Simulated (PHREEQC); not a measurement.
PHREEQC input (ion-association model, wateq4f.dat):

```
SOLUTION 1
  temp 25
  units mol/kgw
  pH 7 charge
  N(5) 0.7816
  Ag 0.0016
  Na 0.26
  Cu(2) 0.26
END
```

Output (species under 1e-10 mol/kgw left out):

```
Initial solution 1.

-----------------------------Solution composition------------------------------

	Elements           Molality       Moles

	Ag                1.600e-03   1.600e-03
	Cu(2)             2.600e-01   2.600e-01
	N(5)              7.816e-01   7.816e-01
	Na                2.600e-01   2.600e-01

----------------------------Description of solution----------------------------

                                       pH  =   4.106      Charge balance
                                       pe  =   4.000
                        Activity of water  =   0.978
                 Ionic strength (mol/kgw)  =   1.041e+00
                       Mass of water (kg)  =   1.000e+00
                 Total alkalinity (eq/kg)  =   3.498e-12
                       Temperature (°C)  =  25.00
                  Electrical balance (eq)  =   6.123e-11
 Percent error, 100*(Cat-|An|)/(Cat+|An|)  =   0.00
                               Iterations  =   8
                                  Total H  = 1.110126e+02
                                  Total O  = 5.785112e+01

----------------------------Distribution of species----------------------------

                                               Log       Log       Log    mole V
   Species          Molality    Activity  Molality  Activity     Gamma  cm³/mol

   H+              1.056e-04   7.835e-05    -3.976    -4.106    -0.130      0.00
   OH-             2.169e-10   1.249e-10    -9.664    -9.903    -0.239     (0)
   H2O             5.551e+01   9.778e-01     1.744    -0.010     0.000     18.07
Ag            1.600e-03
   Ag+             1.406e-03   1.121e-03    -2.852    -2.950    -0.098     (0)
   AgNO3           1.945e-04   2.471e-04    -3.711    -3.607     0.104     (0)
Cu(2)         2.600e-01
   Cu+2            2.599e-01   5.290e-02    -0.585    -1.277    -0.691     (0)
   Cu2(OH)2+2      4.715e-05   1.907e-05    -4.327    -4.720    -0.393     (0)
   CuOH+           1.102e-05   6.602e-06    -4.958    -5.180    -0.222     (0)
   Cu(OH)2         1.355e-07   1.722e-07    -6.868    -6.764     0.104     (0)
N(5)          7.816e-01
   NO3-            7.814e-01   4.299e-01    -0.107    -0.367    -0.259     (0)
   AgNO3           1.945e-04   2.471e-04    -3.711    -3.607     0.104     (0)
Na            2.600e-01
   Na+             2.600e-01   1.865e-01    -0.585    -0.729    -0.144     (0)

------------------------------Saturation indices-------------------------------

  Phase               SI** log IAP   log K(298 K,   1 atm)

  Ag2O            -10.28      2.30   12.58  Ag2O
  AgMetal           6.56     -6.95  -13.51  Ag
  Cu(OH)2          -1.72      6.92    8.64  Cu(OH)2
  Cu2(OH)3NO3       0.13      9.37    9.24  Cu2(OH)3NO3
  H2(g)           -16.21    -19.36   -3.15  H2
  H2O(g)           -1.52     -0.01    1.51  H2O
  O2(g)           -50.78    -53.68   -2.89  O2
  Tenorite         -0.69      6.93    7.62  CuO

**For a gas, SI = log10(fugacity). Fugacity = pressure * phi / 1 atm.
  For ideal gases, phi = 1.
```

This is a speciation only: nothing precipitates in the calculation. The solution is supersaturated, for example in Cu2(OH)3NO3, so a real one may precipitate; this is no full list. Caution: at this ionic strength the ion-association model is outside its range; a Pitzer model would be the better tool where its parameters exist. Rows of some solids may be left out of the saturation table. The pe isn't typed and stays at its default of 4, so the indices of metals, sulfur and redox gases mean little.
